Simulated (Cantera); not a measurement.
An isothermal, constant-pressure homogeneous reactor starts with 21.7 % CH4, 78.3 % CO2, at 1273 K and 13.0 bar.

Cantera simulation using GRI-Mech 3.0 (53 species, 325 reactions); the numbers are that mechanism's predictions, not measurements. The pressure lies above the range GRI-Mech 3.0 was tuned for (to about 10 atm).

x: mole fraction; the columns are a selection and need not sum to one.

| t (s) | x CH4 | x CO2 | x H2O2 | x OH | x CH2CO |
|---|---|---|---|---|---|
| 4.00e-6 | 0.217 | 0.783 | <1e-12 | <1e-12 | <1e-12 |
| 1.35e-5 | 0.217 | 0.783 | <1e-12 | <1e-12 | <1e-12 |
| 4.56e-5 | 0.217 | 0.783 | <1e-12 | <1e-12 | <1e-12 |
| 0.000154 | 0.217 | 0.783 | <1e-12 | <1e-12 | <1e-12 |
| 0.000520 | 0.217 | 0.783 | <1e-12 | <1e-12 | <1e-12 |
| 0.00175 | 0.217 | 0.783 | <1e-12 | <1e-12 | <1e-12 |
| 0.00592 | 0.217 | 0.783 | <1e-12 | <1e-12 | <1e-12 |
| 0.0200 | 0.217 | 0.783 | <1e-12 | <1e-12 | <1e-12 |
| 0.0675 | 0.217 | 0.783 | <1e-12 | 1.09e-12 | 6.97e-12 |
| 0.228 | 0.217 | 0.782 | <1e-12 | 3.26e-12 | 1.27e-10 |
| 0.770 | 0.214 | 0.781 | <1e-12 | 1.25e-11 | 2.67e-9 |
| 2.60 | 0.207 | 0.774 | <1e-12 | 4.84e-11 | 5.21e-8 |
| 8.77 | 0.185 | 0.744 | <1e-12 | 1.93e-10 | 6.27e-7 |
| 29.6 | … | … | <1e-12 | 8.37e-10 | … |
| 100 | 0.0901 | 0.559 | <1e-12 | 1.89e-9 | 1.14e-5 |

### Question
Some entries are withheld; supply them.

### Answer

- 29.6, x CH4: 0.128
- 29.6, x CO2: 0.649
- 29.6, x CH2CO: 7.20e-6
